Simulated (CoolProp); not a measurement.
A single-stage vapour-compression cycle with diethyl ether: evaporating at 294.15 K (dew point), condensing at 347.15 K (bubble point), superheat 5 K, subcooling 2 K, compressor efficiency 0.9, no pressure losses. Each further row changes one setting.

The numbers come from the reference Helmholtz-energy equation of state, Thol 2014 in CoolProp.

```
case                              cooling COP  pressure ratio  discharge temperature (K)  refrigerating effect (kJ/kg)  volumetric capacity (kJ/m³)
--------------------------------  -----------  --------------  -------------------------  ----------------------------  ---------------------------
as stated                                3.97            5.61                      347.1                           255                          479
evaporating temperature 299.15 K          ___            4.63                      347.1                           ___                          ___
condensing temperature 342.15 K          4.53            4.90                      342.1                           267                          503
subcooling 7 K                           4.17            5.61                      347.1                           267                          503
superheat 15 K                            ___            5.61                      353.8                           ___                          ___
compressor efficiency 0.8                 ___            5.61                      347.9                           255                          479
```

Question: Some entries are withheld; supply them.

Answer: 
- evaporating temperature 299.15 K, cooling COP: 4.58
- evaporating temperature 299.15 K, refrigerating effect (kJ/kg): 262
- evaporating temperature 299.15 K, volumetric capacity (kJ/m³): 592
- superheat 15 K, cooling COP: 4.07
- superheat 15 K, refrigerating effect (kJ/kg): 272
- superheat 15 K, volumetric capacity (kJ/m³): 493
- compressor efficiency 0.8, cooling COP: 3.53

The compression ends wet for: as stated; evaporating temperature 299.15 K; condensing temperature 342.15 K; subcooling 7 K.
